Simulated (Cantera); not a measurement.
Feed: 1 mol CF4, 0.29 mol H2, held at 2650 K and 13.3 mbar.

Method: chemical equilibrium by Gibbs-energy minimisation in Cantera with the NASA 1993 tables (ideal gas, pure condensed phases). Candidate condensed phases: C, C6H6, C7H8, C8H18; 95 gas species. Gases not in the tables: C2F6 and larger saturated fluorocarbons. Equilibrium is a limit: real reactors are often held back by kinetics, nucleation or transport.

Base state: F 0.594, CF2 0.198, HF 0.175, CF 0.0299, CF3 0.00162, CF4 0.00134, C3 0.000336, H 0.000146 (mole fractions); condensed: C(graphite).

### Question
What changes in the equilibrium state with this change: H2 from 0.29 to 0.16 mol?

### Answer
```
species             before    after
----------------  --------  -------
F                    0.594    0.637
CF2                  0.198    0.228
HF                   0.175   0.0989
CF                  0.0299   0.0321
H                 0.000146  7.73e-5
CF4                0.00134  0.00178
CF3                0.00162  0.00200
C2F2               3.61e-5  4.16e-5
C2                 3.18e-5  3.18e-5
C(graphite), mol     0.229    0.143
```

### Question
What changes in the equilibrium state with this change: temperature from 2650 K to 1723.15 K?

### Answer
```json
[
 {"species": "CF4", "before": "0.00134", "after": "0.590"},
 {"species": "HF", "before": "0.175", "after": "0.403"},
 {"species": "CF2", "before": "0.198", "after": "0.00513"},
 {"species": "F", "before": "0.594", "after": "0.00118"},
 {"species": "CF", "before": "0.0299", "after": "1.11e-6"},
 {"species": "C3", "before": "0.000336", "after": "<1e-9"},
 {"species": "C", "before": "8.72e-5", "after": "<1e-9"},
 {"species": "C2", "before": "3.18e-5", "after": "<1e-9"},
 {"species": "C(graphite), mol", "before": "0.229", "after": "0.141"}
]
```

### Question
What changes in the equilibrium state with this change: temperature from 2650 K to 1325 K?

### Answer
```csv
species,before,after
CF4,0.00134,0.596
HF,0.175,0.404
CF2,0.198,1.47e-5
F,0.594,1.55e-6
CF,0.0299,<1e-9
C3,0.000336,<1e-9
H,0.000146,<1e-9
C,8.72e-5,<1e-9
C2F2,3.61e-5,<1e-9
"C(graphite), mol",0.229,0.145
```
